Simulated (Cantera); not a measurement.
## Silicon oxide and oxynitride deposition: TEOS + O3 + N2

A closed system holds: 1 mol TEOS, 0.12 mol O3, a varied amount of N2, equilibrated at 89.0 Pa.

Cantera equilibrium calculation (NASA polynomials, part measured and part estimated; ideal gas, pure solids and liquids). Candidate condensed phases: C, C6H6, C7H8, C8H18, H2O, Si, SiC, SiO2, Si2N2O, Si3N4; 151 gas species. The feed counts by its element totals alone. N2 is the only nitrogen source here; it is nearly inert below about 1500 K, so the nitride shown seldom forms there in practice. Rates play no part.

Problem. Map the stable condensed phases over T = 227, 327, 427, 527, 627, 727, 827, 927, 1027, 1127, 1227 °C and n(N2) in mol = 22, 26, 30, 35, 41, 49, 57, 67, 79, 93, 110, 130.

Solution. 
```
T in °C \ n(N2) in mol
          22  26  30  35  41  49  57  67  79  93 110 130
   1227    A   A   A   A   A   A   A   A   A   A   A   A
   1127    A   A   A   A   A   A   A   A   A   A   A   A
   1027    B   B   B   B   B   B   B   B   B   B   B   B
    927    B   B   B   B   B   B   B   B   B   B   B   B
    827    B   B   B   B   B   B   B   B   B   B   B   B
    727    C   C   C   C   C   C   D   D   D   B   B   B
    627    C   C   C   C   C   C   C   C   C   C   C   C
    527    C   C   C   C   C   C   C   C   C   C   C   C
    427    C   C   C   C   C   C   C   C   C   C   C   C
    327    C   C   C   C   C   C   C   C   C   C   C   C
    227    C   C   C   C   C   C   C   C   C   C   C   C
```
A: C + SiC; B: C + Si2N2O; C: C + SiO2; D: C + SiO2 + Si2N2O.
